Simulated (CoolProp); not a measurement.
A single-stage vapour-compression cycle with diethyl ether: evaporating at 282.15 K (dew point), condensing at 313.15 K (bubble point), superheat 5 K, subcooling 0 K, compressor efficiency 0.6, no pressure losses. Each further row changes one setting.

The numbers come from the reference Helmholtz-energy equation of state, Thol 2014 in CoolProp.

| case | cooling COP | pressure ratio | discharge temperature (K) | refrigerating effect (kJ/kg) | volumetric capacity (kJ/m³) |
|---|---|---|---|---|---|
| as stated | 4.87 | 3.30 | 328.1 | 315 | 372 |
| evaporating temperature 287.15 K | 6.03 | 2.67 | [?] | [?] | [?] |
| condensing temperature 308.15 K | 5.94 | [?] | 322.1 | 327 | 386 |
| subcooling 5 K | 5.06 | 3.30 | 328.1 | 327 | 386 |
| superheat 15 K | 4.94 | 3.30 | [?] | 332 | 377 |
| compressor efficiency 0.5 | [?] | 3.30 | [?] | 315 | 372 |

### Question
Fill in the missing entries.

### Answer

- evaporating temperature 287.15 K, discharge temperature (K): 326.0
- evaporating temperature 287.15 K, refrigerating effect (kJ/kg): 323
- evaporating temperature 287.15 K, volumetric capacity (kJ/m³): 465
- condensing temperature 308.15 K, pressure ratio: 2.78
- superheat 15 K, discharge temperature (K): 338.6
- compressor efficiency 0.5, cooling COP: 4.06
- compressor efficiency 0.5, discharge temperature (K): 335.3
